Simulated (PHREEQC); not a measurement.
Nickel, zinc or cadmium bath (model solution)

Dissolve 0.0014 mol ZnSO4, 5.6e-05 mol H3BO3 and 0.068 mol FeSO4 per kg of water at 25 °C. Closed to the air; pH follows from the charge balance.

Computed with PHREEQC (ion-association model, phreeqc.dat).

Q: Give the saturation index SI = log(IAP/K) of Zn(OH)2(e) (Zn(OH)2), Melanterite (FeSO4:7H2O), before anything precipitates. Which could form?

A: Zn(OH)2(e) -3.48; Melanterite -1.57. All of them are undersaturated. (pH 5.86.)
